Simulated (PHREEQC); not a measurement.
PHREEQC input (ion-association model, phreeqc.dat):

```
SOLUTION 1
  temp 75
  units mol/kgw
  pH 7 charge
  Cl 0.24
  N(-3) 0.24
END
```

Output (species under 1e-10 mol/kgw left out):

```
Initial solution 1.

-----------------------------Solution composition------------------------------

	Elements           Molality       Moles

	Cl                2.400e-01   2.400e-01
	N(-3)             2.400e-01   2.400e-01

----------------------------Description of solution----------------------------

                                       pH  =   4.445      Charge balance
                                       pe  =   4.000
    Specific Conductance (µS/cm,  75°C)  = 64466
                        Density (g/cm³)  =   0.97895
                               Volume (L)  =   1.03462
                        Activity of water  =   0.992
                 Ionic strength (mol/kgw)  =   2.400e-01
                       Mass of water (kg)  =   1.000e+00
                 Total alkalinity (eq/kg)  =   2.933e-13
                       Temperature (°C)  =  75.00
                  Electrical balance (eq)  =   5.402e-11
 Percent error, 100*(Cat-|An|)/(Cat+|An|)  =   0.00
                               Iterations  =   8
                                  Total H  = 1.119724e+02
                                  Total O  = 5.550622e+01

----------------------------Distribution of species----------------------------

                                               Log       Log       Log    mole V
   Species          Molality    Activity  Molality  Activity     Gamma  cm³/mol

   H+              4.635e-05   3.588e-05    -4.334    -4.445    -0.111      0.00
   OH-             8.493e-09   5.673e-09    -8.071    -8.246    -0.175     -3.47
   H2O             5.551e+01   9.918e-01     1.744    -0.004     0.000     18.48
Cl            2.400e-01
   Cl-             2.400e-01   1.627e-01    -0.620    -0.789    -0.169     18.23
N(-3)         2.400e-01
   NH4+            2.400e-01   1.529e-01    -0.620    -0.816    -0.196     18.46
   NH3             4.635e-05   4.898e-05    -4.334    -4.310     0.024     24.50

------------------------------Saturation indices-------------------------------

  Phase               SI** log IAP   log K(348 K,   1 atm)

  H2(g)           -17.09    -20.23   -3.13  H2
  H2O(g)           -0.43     -0.00    0.42  H2O
  NH3(g)           -5.24     -4.31    0.93  NH3
  O2(g)           -35.02    -38.12   -3.10  O2

**For a gas, SI = log10(fugacity). Fugacity = pressure * phi / 1 atm.
  For ideal gases, phi = 1.
```

This is a speciation only: nothing precipitates in the calculation. At this temperature some constants are extrapolated from 25 °C, and those without enthalpy data are left unchanged. Rows of some solids may be left out of the saturation table. The pe isn't typed and stays at its default of 4, so the indices of metals, sulfur and redox gases mean little. Solids whose constants lack an enthalpy keep their 25 °C log K in the table.
